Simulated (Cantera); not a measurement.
A Cantera script and what it prints.

```python
import numpy as np
import cantera as ct

gas_names = """
    C CCL CCLF3 CCL2 CCL2F2 CCL3 CCL3F CCL4 CF CF2 CF3 CF4 C2 C2CL2 C2CL4 C2CL6 C2F2 C2F4 C3 C4 C5 CL
    CLF CLF3 CL2 F F2
""".split()
cond_names = """
    C(gr)
""".split()


# ... load() reads the species with a 1 bar reference pressure and builds the phases ...
atoms = {
    'CCl4': {'C': 1, 'CL': 4},
    'F2': {'F': 2},
}
top_T = {'C(gr)': 4500}  # K; cautious upper limits of use, not melting points


# ... equilibrate(T, P, feed) seeds the gas with the atoms and calls Mixture.equilibrate('TP', solver="vcs", rtol=1e-11, max_steps=5000) ...
results = []
feed = {'CCl4': 1, 'F2': 0.029}  # mol
P = 3000  # Pa
for T in [3000, 3025, 3050, 3075, 3100, 3125, 3150, 3175, 3200]:
    mix = equilibrate(T, P, feed)
    results.append((T, P, feed, dict(zip(mix.species_names, mix.species_moles))))

top = {s: max(r[3][s] / sum(r[3][g] for g in gas_names) for r in results) for s in gas_names}
cols = sorted((s for s in top if top[s] > 0.0001), key=lambda s: -top[s])[:7]
seen = [c for c in cond_names if any(r[3].get(c, 0) > 1e-12 for r in results)]
print("log10 of partial pressures in bar; condensed amounts in mol")
print(f"{'T/K':>10s}" + "".join(f"{s[:9]:>10s}" for s in cols + seen))
for T, P, feed, n in results:
    ng = sum(n[g] for g in gas_names)
    print(f"{T:10.4g}" + "".join(f"{np.log10(max(n[s] / ng * P / 1e5, 1e-99)):10.3f}" for s in cols)
          + "".join(f"{n.get(c, 0):10.4g}" for c in seen))
```

Result:

```
log10 of partial pressures in bar; condensed amounts in mol
       T/K        CL        C3         F         C        C2        CF        C5     C(gr)
      3000    -1.535    -3.506    -3.423    -4.295    -4.499    -4.360    -5.243    0.8451
      3025    -1.537    -3.391    -3.427    -4.193    -4.382    -4.341    -5.096    0.7989
      3050    -1.539    -3.278    -3.431    -4.092    -4.267    -4.324    -4.951    0.7392
      3075    -1.542    -3.167    -3.437    -3.993    -4.154    -4.307    -4.809    0.6624
      3100    -1.546    -3.058    -3.443    -3.895    -4.043    -4.292    -4.669    0.5633
      3125    -1.550    -2.951    -3.450    -3.800    -3.934    -4.279    -4.531    0.4357
      3150    -1.556    -2.846    -3.458    -3.705    -3.826    -4.267    -4.395    0.2711
      3175    -1.564    -2.742    -3.469    -3.612    -3.720    -4.257    -4.262   0.05784
      3200    -1.566    -2.721    -3.470    -3.548    -3.670    -4.266    -4.266         0
```

Cantera equilibrium calculation (NASA polynomials, part measured and part estimated; ideal gas, pure solids and liquids). The tables' values for CCl are old estimates; treat these amounts as uncertain.
